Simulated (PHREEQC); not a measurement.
PHREEQC input (ion-association model, phreeqc.dat):

```
SOLUTION 1
  temp 20
  units mmol/kgw
  pH 7 charge
  S(6) 22
  Zn 22
END
```

Output (species under 1e-08 mol/kgw left out):

```
Initial solution 1.

-----------------------------Solution composition------------------------------

	Elements           Molality       Moles

	S(6)              2.200e-02   2.200e-02
	Zn                2.200e-02   2.200e-02

----------------------------Description of solution----------------------------

                                       pH  =   5.749      Charge balance
                                       pe  =   4.000
    Specific Conductance (µS/cm,  20°C)  = 2310
                        Density (g/cm³)  =   1.00173
                               Volume (L)  =   1.00182
                        Activity of water  =   0.999
                 Ionic strength (mol/kgw)  =   5.349e-02
                       Mass of water (kg)  =   1.000e+00
                 Total alkalinity (eq/kg)  =   4.010e-16
                       Temperature (°C)  =  20.00
                  Electrical balance (eq)  =  -5.087e-12
 Percent error, 100*(Cat-|An|)/(Cat+|An|)  =  -0.00
                               Iterations  =   7
                                  Total H  = 1.110124e+02
                                  Total O  = 5.559422e+01

----------------------------Distribution of species----------------------------

                                               Log       Log       Log    mole V
   Species          Molality    Activity  Molality  Activity     Gamma  cm³/mol

   H+              2.092e-06   1.783e-06    -5.679    -5.749    -0.070      0.00
   H2O             5.551e+01   9.994e-01     1.744    -0.000     0.000     18.05
S(6)          2.200e-02
   SO4-2           1.253e-02   5.707e-03    -1.902    -2.244    -0.341     14.52
   ZnSO4           7.779e-03   7.876e-03    -2.109    -2.104     0.005     22.58
   Zn(SO4)2-2      8.458e-04   3.799e-04    -3.073    -3.420    -0.348    -16.49
   HSO4-           1.086e-06   8.889e-07    -5.964    -6.051    -0.087     40.08
Zn            2.200e-02
   Zn+2            1.337e-02   6.122e-03    -1.874    -2.213    -0.339    -24.51
   ZnSO4           7.779e-03   7.876e-03    -2.109    -2.104     0.005     22.58
   Zn(SO4)2-2      8.458e-04   3.799e-04    -3.073    -3.420    -0.348    -16.49
   ZnOH+           3.125e-06   2.559e-06    -5.505    -5.592    -0.087     (0)
   Zn(OH)2         2.393e-08   2.422e-08    -7.621    -7.616     0.005     (0)

------------------------------Saturation indices-------------------------------

  Phase               SI** log IAP   log K(293 K,   1 atm)

  H2(g)           -19.54    -22.63   -3.09  H2
  H2O(g)           -1.63     -0.00    1.63  H2O
  O2(g)           -45.92    -48.77   -2.85  O2
  Zn(OH)2(e)       -2.22      9.28   11.50  Zn(OH)2

**For a gas, SI = log10(fugacity). Fugacity = pressure * phi / 1 atm.
  For ideal gases, phi = 1.
```

No solid was allowed to form. Rows of some solids may be left out of the saturation table. The pe isn't typed and stays at its default of 4, so the indices of metals, sulfur and redox gases mean little. The printed conductance leaves out ions that have no diffusion coefficient in the database.
